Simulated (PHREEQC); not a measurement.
Metal-bearing waste water

Dissolve 0.0073 mol ZnSO4, 0.02 mol H3AsO4, 0.0088 mol NaH2PO4 and 0.49 mol NaCl per kg of water at 25 °C. Closed to the air; pH follows from the charge balance.

Computed with PHREEQC (ion-association model, wateq4f.dat).

Q: Give the saturation index SI = log(IAP/K) of Halite (NaCl), Mirabilite (Na2SO4:10H2O), Goslarite (ZnSO4:7H2O), before anything precipitates. Which could form?

A: Halite -2.54; Mirabilite -2.94; Goslarite -4.08. All of them are undersaturated. (pH 2.23.)

H3PO4, which wateq4f.dat lacks, is added to it with the constant of phreeqc.dat. The database has no phosphate complexes of Zn. The database has no arsenate complexes of Zn.
